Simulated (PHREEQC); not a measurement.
PHREEQC input (ion-association model, phreeqc.dat):

```
SOLUTION 1
  temp 19
  units mmol/kgw
  pH 7 charge
  Na 5.3
  Si 0.2
END
```

Output (species under 1e-12 mol/kgw left out):

```
Initial solution 1.

-----------------------------Solution composition------------------------------

	Elements           Molality       Moles

	Na                5.300e-03   5.300e-03
	Si                2.000e-04   2.000e-04

----------------------------Description of solution----------------------------

                                       pH  =  11.873      Charge balance
                                       pe  =   4.000
    Specific Conductance (µS/cm,  19°C)  = 1046
                        Density (g/cm³)  =   0.99866
                               Volume (L)  =   1.00157
                        Activity of water  =   1.000
                 Ionic strength (mol/kgw)  =   5.308e-03
                       Mass of water (kg)  =   1.000e+00
                 Total alkalinity (eq/kg)  =   5.300e-03
                       Temperature (°C)  =  19.00
                  Electrical balance (eq)  =   4.337e-18
 Percent error, 100*(Cat-|An|)/(Cat+|An|)  =   0.00
                               Iterations  =  10
                                  Total H  = 1.110181e+02
                                  Total O  = 5.551211e+01

----------------------------Distribution of species----------------------------

                                               Log       Log       Log    mole V
   Species          Molality    Activity  Molality  Activity     Gamma  cm³/mol

   OH-             5.094e-03   4.711e-03    -2.293    -2.327    -0.034     -4.34
   H+              1.437e-12   1.340e-12   -11.842   -11.873    -0.030      0.00
   H2O             5.551e+01   9.998e-01     1.744    -0.000     0.000     18.04
Na            5.300e-03
   Na+             5.300e-03   4.911e-03    -2.276    -2.309    -0.033     -1.76
Si            2.000e-04
   H3SiO4-         1.900e-04   1.758e-04    -3.721    -3.755    -0.034     27.84
   H2SiO4-2        8.036e-06   5.953e-06    -5.095    -5.225    -0.130     (0)
   H4SiO4          1.984e-06   1.986e-06    -5.703    -5.702     0.001     52.63

------------------------------Saturation indices-------------------------------

  Phase               SI** log IAP   log K(292 K,   1 atm)

  Chalcedony       -2.08     -5.70   -3.62  SiO2
  H2(g)           -31.78    -34.87   -3.09  H2
  H2O(g)           -1.66     -0.00    1.66  H2O
  O2(g)           -21.77    -24.62   -2.85  O2
  Quartz           -1.63     -5.70   -4.07  SiO2
  SiO2(a)          -2.94     -5.70   -2.76  SiO2

**For a gas, SI = log10(fugacity). Fugacity = pressure * phi / 1 atm.
  For ideal gases, phi = 1.
```

Precipitation was switched off in this run. Rows of some solids may be left out of the saturation table. The pe isn't typed and stays at its default of 4, so the indices of metals, sulfur and redox gases mean little.
